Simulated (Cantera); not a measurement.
Mixture: C2H4 : O2 : N2 = 1 : 2.31 : 11.8 (molar parts), at 0.987 atm, adiabatic and at constant volume. Ignition delay is the time to a rise of 400 K.

Model: GRI-Mech 3.0 (53 species, 325 reactions), integrated in Cantera. GRI-Mech 3.0 was tuned for natural gas; its chemistry of ethylene as a main component is partial and can be far from experiment. Where the delays flatten at high temperature, the 400 K rule measures the pace of heat release, not the induction time.

Q: What does this change do: constant pressure in place of constant volume?

A: 
```csv
quantity,before,after
delay at 1200 K,0.514 ms,0.524 ms
delay at 1350 K,75.6 µs,79.9 µs
delay at 1500 K,33.5 µs,36.1 µs
delay at 1650 K,19.3 µs,21.1 µs
delay at 1800 K,12.6 µs,13.8 µs
apparent activation energy between 1650 and 1800 K,71 kJ/mol,69 kJ/mol
```

Q: What does this change do: pressure from 0.987 atm to 4.93 atm?

A: 
```json
[
 {"quantity": "delay at 1200 K", "before": "0.514 ms", "after": "0.873 ms"},
 {"quantity": "delay at 1350 K", "before": "75.6 µs", "after": "33.7 µs"},
 {"quantity": "delay at 1500 K", "before": "33.5 µs", "after": "8.74 µs"},
 {"quantity": "delay at 1650 K", "before": "19.3 µs", "after": "4.39 µs"},
 {"quantity": "delay at 1800 K", "before": "12.6 µs", "after": "2.72 µs"},
 {"quantity": "apparent activation energy between 1650 and 1800 K", "before": "71 kJ/mol", "after": "79 kJ/mol"}
]
```
